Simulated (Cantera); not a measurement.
## Premixed flame

A freely propagating, adiabatic, planar premixed flame of C₂H₄ : O₂ : N₂ = 1 : 2.73 : 10.3 (molar parts), equivalence ratio 1.1, unburnt at 698 K and 7500 Torr; mixture-averaged transport, grid criteria slope 0.08 and curve 0.16, no radiation.

Cantera simulation using GRI-Mech 3.0 (53 species, 325 reactions); the numbers are that mechanism's predictions, not measurements. GRI-Mech 3.0 was tuned for natural gas; its chemistry of ethylene as a main component is partial and can be far from experiment. Burning velocities carry a grid error of a few per cent, more on coarse grids.

```tsv
z (mm)	T (K)	u (m/s)	x C₂H₄	x O₂	x CH₂O	x H	x CH₂	x NO
-0.0818	698	2.41	0.0713	0.195	4.58e-8	<1e-8	<1e-8	<1e-8
-0.0545	699	2.41	0.0712	0.194	1.44e-6	<1e-8	<1e-8	<1e-8
-0.0409	700	2.42	0.0711	0.194	7.17e-6	<1e-8	<1e-8	<1e-8
-0.0273	717	2.49	0.0704	0.192	7.92e-5	1.39e-8	<1e-8	2.74e-8
-0.0136	931	3.27	0.0617	0.172	0.00123	1.63e-5	1.95e-7	6.84e-7
-0.00682	1339	4.79	0.0399	0.133	0.00234	0.000465	1.12e-5	3.35e-6
0	1796	6.55	0.0128	0.0852	0.00116	0.00229	7.59e-5	1.02e-5
0.00682	2085	7.67	0.00154	0.0512	0.000312	0.00484	0.000110	2.39e-5
0.0136	2213	8.13	7.53e-5	0.0334	6.57e-5	0.00664	3.24e-5	4.08e-5
0.0273	2316	8.44	7.11e-8	0.0209	8.02e-7	0.00746	3.54e-7	6.51e-5
0.0545	2426	8.76	<1e-8	0.0144	<1e-8	0.00609	<1e-8	9.44e-5
0.109	2528	9.06	<1e-8	0.0102	<1e-8	0.00397	<1e-8	0.000139
0.218	2605	9.29	<1e-8	0.00701	<1e-8	0.00250	<1e-8	0.000208
```
x: mole fraction of selected species; z is measured from the peak of heat release.

The laminar burning velocity is 241 cm/s. The thermal thickness is 0.0273 mm. The peak x(CH₂O) comes out as 0.00234. The peak x(H) is 0.00748 and the peak x(CH₂) comes out as 0.000118. The grid points is 160.
